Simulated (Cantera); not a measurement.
Source: NASA polynomial tables (part measured, part estimated), evaluated in Cantera. Values are per mole of reaction as written; species without (g) are pure solids or liquids, kept so even where they would boil at 1 bar.

5 CH₃F(g) + CHF₃(g) + 4 Cu = 2 C₃H₈(g) + 4 CuF₂

```tsv
T (K)	ΔH° (kJ)	ΔS° (J/K)	ΔG° (kJ)	log10 K	condensed phases
300	-483.2	-655.7	-286.5	49.89	Cu(s), CuF₂(s)
600	…	…	…	…	Cu(s), CuF₂(s)
675	-445.1	-575.8	-56.4	4.36	Cu(s), CuF₂(s)
750	…	…	…	…	Cu(s), CuF₂(s)
825	…	…	…	…	Cu(s), CuF₂(s)
900	-418.5	-541.8	69.1	-4.01	Cu(s), CuF₂(s)
975	-409.7	-532.4	109.4	-5.86	Cu(s), CuF₂(s)
1050	…	…	…	…	Cu(s), CuF₂(s)
1125	-170.3	-315.6	184.8	-8.58	Cu(s), CuF₂(l)
```

### Question
Complete the blanks.

### Answer

- 600, ΔH° (kJ): -453.9
- 600, ΔS° (J/K): -589.7
- 600, ΔG° (kJ): -100.1
- 600, log10 K: 8.71
- 750, ΔH° (kJ): -436.2
- 750, ΔS° (J/K): -563.3
- 750, ΔG° (kJ): -13.7
- 750, log10 K: 0.95
- 825, ΔH° (kJ): -427.3
- 825, ΔS° (J/K): -552.0
- 825, ΔG° (kJ): 28.1
- 825, log10 K: -1.78
- 1050, ΔH° (kJ): -400.7
- 1050, ΔS° (J/K): -523.5
- 1050, ΔG° (kJ): 149.0
- 1050, log10 K: -7.41
